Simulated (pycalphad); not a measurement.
CALPHAD calculation (pycalphad, COST 507 light-alloy database (1999)), 1 atm. The database dates from 1999; later assessments differ in places, in temperatures and in the compounds included. Amounts are mole fractions of atoms. Kinetics are ignored, which matters at the lower temperatures.

**Question.** Give the equilibrium state of B-28.2N (at.%) at 427 °C.

**Answer.** 
```
T = 700.00 K, P = 101325 Pa, N = 1 mol of atoms
G = -77537 J/mol, H = -63796 J/mol, S = 19.63 J/(mol K)  (SER reference)
chemical potentials (J/mol): B -7210, N -256597
phase             fraction       x(B)       x(N)
BN_HP4              0.5640     0.5000     0.5000
BETA_RHOMBO_B       0.4360     1.0000       none
```

**Question.** Give the equilibrium state of B-28.2N (at.%) at 2527 °C.

**Answer.** 
```
T = 2800.00 K, P = 101325 Pa, N = 1 mol of atoms
G = -168656 J/mol, H = 95919 J/mol, S = 94.49 J/(mol K)  (SER reference)
chemical potentials (J/mol): B -106362, N -327264
phase             fraction       x(B)       x(N)
LIQUID              0.7180     0.9999   0.000102
GAS                 0.2820   0.000341     0.9997
```

Database names, with the compositions (at.%) that they take in these runs: BN_HP4: B 50 N 50. BETA_RHOMBO_B is β-boron. An entry "none" or "no" means that the model of the phase leaves that element out.
